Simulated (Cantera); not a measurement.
## Thermodynamics of silicon oxide and oxynitride deposition, feed Si₂H₆ + N₂O + H₂

Input: 1 mol Si₂H₆, 0.28 mol N₂O, 0.12 mol H₂.

These are equilibrium values from Cantera (NASA tables, ideal gas, pure condensed phases), not measurements of a reactor. Candidate condensed phases: H₂O, Si, SiO₂, Si₂N₂O, Si₃N₄; 35 gas species. The feed counts by its element totals alone. Mutual solubility and eutectic melting of coexisting phases are not modelled. Rates play no part.

Stable condensed phases:

```
T in K \ P in Pa
              5     26    140    710   3700  19000 100000
   2023       A      B      B      B      B      B      C
   1873       B      B      B      B      B      C      C
   1723       B      B      B      C      C      C      C
   1573       B      B      C      C      C      C      C
   1423       C      C      C      C      C      C      C
   1273       C      C      C      C      C      C      C
   1123       C      C      C      C      C      C      C
    973       C      C      C      C      C      C      C
    823       C      C      C      C      C      C      C
    673       C      C      C      C      C      C      C
    523       C      C      C      C      C      C      C
```

A: gas only; B: Si; C: Si + Si₂N₂O.
